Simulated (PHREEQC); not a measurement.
PHREEQC input (ion-association model, wateq4f.dat):

```
SOLUTION_SPECIES
  PO4-3 + 3H+ = H3PO4  # constants of phreeqc.dat
    -log_k 21.721
    -delta_h -10.1 kJ
SOLUTION 1
  temp 90
  units mol/kgw
  pH 7 charge
  P 0.055
  K 0.055
  Cl 0.021
  S(6) 0.00086
  Ni 0.00086
END
```

Output (species under 1e-10 mol/kgw left out):

```
Initial solution 1.

-----------------------------Solution composition------------------------------

	Elements           Molality       Moles

	Cl                2.100e-02   2.100e-02
	K                 5.500e-02   5.500e-02
	Ni                8.600e-04   8.600e-04
	P                 5.500e-02   5.500e-02
	S(6)              8.600e-04   8.600e-04

----------------------------Description of solution----------------------------

                                       pH  =   2.650      Charge balance
                                       pe  =   4.000
                        Activity of water  =   0.998
                 Ionic strength (mol/kgw)  =   6.047e-02
                       Mass of water (kg)  =   1.000e+00
                 Total alkalinity (eq/kg)  =  -2.100e-02
                       Temperature (°C)  =  90.00
                  Electrical balance (eq)  =   3.745e-15
 Percent error, 100*(Cat-|An|)/(Cat+|An|)  =   0.00
                               Iterations  =  10
                                  Total H  = 1.111434e+02
                                  Total O  = 5.572966e+01

----------------------------Distribution of species----------------------------

                                               Log       Log       Log    mole V
   Species          Molality    Activity  Molality  Activity     Gamma  cm³/mol

   H+              2.702e-03   2.237e-03    -2.568    -2.650    -0.082      0.00
   OH-             2.140e-10   1.656e-10    -9.670    -9.781    -0.111     (0)
   H2O             5.551e+01   9.977e-01     1.744    -0.001     0.000     18.66
Cl            2.100e-02
   Cl-             2.098e-02   1.627e-02    -1.678    -1.789    -0.110     (0)
   NiCl+           1.638e-05   1.286e-05    -4.786    -4.891    -0.105     (0)
   NiCl2           7.494e-07   7.600e-07    -6.125    -6.119     0.006     (0)
K             5.500e-02
   K+              5.484e-02   4.253e-02    -1.261    -1.371    -0.110     (0)
   KSO4-           1.599e-04   1.273e-04    -3.796    -3.895    -0.099     (0)
   KHPO4-          1.147e-07   9.130e-08    -6.940    -7.040    -0.099     (0)
Ni            8.600e-04
   Ni+2            8.268e-04   3.147e-04    -3.083    -3.502    -0.420     (0)
   NiCl+           1.638e-05   1.286e-05    -4.786    -4.891    -0.105     (0)
   NiSO4           1.608e-05   1.630e-05    -4.794    -4.788     0.006     (0)
   NiCl2           7.494e-07   7.600e-07    -6.125    -6.119     0.006     (0)
   NiOH+           1.051e-09   8.255e-10    -8.978    -9.083    -0.105     (0)
   Ni(SO4)2-2      2.439e-10   9.284e-11    -9.613   -10.032    -0.420     (0)
P             5.500e-02
   H2PO4-          3.695e-02   2.941e-02    -1.432    -1.531    -0.099     (0)
   H3PO4           1.805e-02   1.830e-02    -1.744    -1.738     0.006     (0)
   HPO4-2          2.803e-06   1.101e-06    -5.552    -5.958    -0.406     (0)
   KHPO4-          1.147e-07   9.130e-08    -6.940    -7.040    -0.099     (0)
S(6)          8.600e-04
   SO4-2           4.297e-04   1.679e-04    -3.367    -3.775    -0.408     (0)
   HSO4-           2.543e-04   1.999e-04    -3.595    -3.699    -0.105     (0)
   KSO4-           1.599e-04   1.273e-04    -3.796    -3.895    -0.099     (0)
   NiSO4           1.608e-05   1.630e-05    -4.794    -4.788     0.006     (0)
   Ni(SO4)2-2      2.439e-10   9.284e-11    -9.613   -10.032    -0.420     (0)

------------------------------Saturation indices-------------------------------

  Phase               SI** log IAP   log K(363 K,   1 atm)

  Bunsenite        -7.51      1.80    9.31  NiO
  H2(g)           -13.30    -16.68   -3.38  H2
  H2O(g)           -0.13     -0.00    0.13  H2O
  Morenosite       -5.31     -7.28   -1.97  NiSO4:7H2O
  Ni(OH)2         -13.00      1.80   14.79  Ni(OH)2
  Ni3(PO4)2        -9.59    -40.89  -31.30  Ni3(PO4)2
  Ni4(OH)6SO4     -33.89     -1.89   32.00  Ni4(OH)6SO4
  O2(g)           -38.68    -41.80   -3.11  O2
  Retgersite       -5.39     -7.28   -1.90  NiSO4:6H2O

**For a gas, SI = log10(fugacity). Fugacity = pressure * phi / 1 atm.
  For ideal gases, phi = 1.
```

No solid was allowed to form. Species that the database lacks are ignored. H3PO4, which wateq4f.dat lacks, is added to it with the constant of phreeqc.dat. At this temperature some constants are extrapolated from 25 °C, and those without enthalpy data are left unchanged. The database has no phosphate complexes of Ni. Rows of some solids may be left out of the saturation table. The pe isn't typed and stays at its default of 4, so the indices of metals, sulfur and redox gases mean little. Solids whose constants lack an enthalpy keep their 25 °C log K in the table.
